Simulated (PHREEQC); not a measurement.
Solution (25 °C): 0.26 mol NH4HF2, 0.0028 mol (NH4)2SiF6 and 0.00038 mol H3PO4 per kg of water. It is in equilibrium with CO2 at log p = -3.4 (atm). Otherwise closed; pH follows from the charge balance.

Equilibrium calculation in PHREEQC: ion-association model, wateq4f.dat.

| quantity | before | after |
|---|---|---|
| pH | 3.19 | 3.16 |
| F- (mol/kgw) | 0.179 | 0.0244 |
| HF (mol/kgw) | 0.111 | 0.0212 |
| H2F2 (mol/kgw) | 0.0339 | 0.00118 |
| SI of Quartz (SiO2) | -11.09 | -6.28 |

Task: Name the change that produced these shifts.
A. temperature from 25 to 55 °C
B. temperature from 25 to 85 °C
C. NH4HF2 from 0.26 to 0.026 mol/kgw
D. diluted 100-fold with water

Result: C, NH4HF2 from 0.26 to 0.026 mol/kgw

Precipitation was switched off in this run. wateq4f.dat counts part of the HF as a dimer, H2F2, which phreeqc.dat doesn't know; its constant is uncertain. H3PO4, which wateq4f.dat lacks, is added to it with the constant of phreeqc.dat. SiF6-2 is the database's only silicon fluoride.
